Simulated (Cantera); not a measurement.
A counterflow diffusion flame at 0.760 atm, nozzles 20 mm apart: fuel side 100 % C2H4 at 400 K, oxidiser side 26.0 % O2, 74.0 % N2 at 800 K, fuel mass flux 1.5 times the oxidiser's; mixture-averaged transport, no radiation.

Model: GRI-Mech 3.0 (53 species, 325 reactions), integrated in Cantera. GRI-Mech 3.0 was tuned for natural gas; its chemistry of ethylene as a main component is partial and can be far from experiment. GRI-Mech 3.0 has no aromatics or soot, which form on the fuel side of real flames. The maximum strain rate includes the flame's own expansion and is several times the mean.

x: mole fraction; the columns are a selection and need not sum to one.

```csv
oxidiser flux (kg/m²/s),max strain (1/s),mean strain (1/s),T max (K),peak x OH,peak x H,peak x NO,peak x CO,peak x C2H2
0.19,301,50.2,2488,0.0177,0.01000,?,0.162,0.114
0.28,432,74.0,2468,0.0174,0.0104,?,0.157,0.114
0.4,604,106,2458,0.0174,0.0110,?,0.153,0.114
0.57,840,151,2443,0.0172,0.0114,?,0.150,0.113
0.82,1180,217,2426,0.0169,0.0119,?,0.146,0.113
1.2,1680,317,2408,0.0165,0.0123,?,0.143,0.112
1.7,2330,449,2388,0.0161,0.0127,?,0.139,0.110
2.4,3210,634,2364,0.0156,0.0129,?,0.137,0.108
3.5,4550,925,2332,0.0149,0.0131,?,0.134,0.105
```

Task: Fill in the missing entries.

Result: 
- 0.19, peak x NO: 0.00103
- 0.28, peak x NO: 0.000890
- 0.4, peak x NO: 0.000812
- 0.57, peak x NO: 0.000739
- 0.82, peak x NO: 0.000670
- 1.2, peak x NO: 0.000598
- 1.7, peak x NO: 0.000528
- 2.4, peak x NO: 0.000453
- 3.5, peak x NO: 0.000367
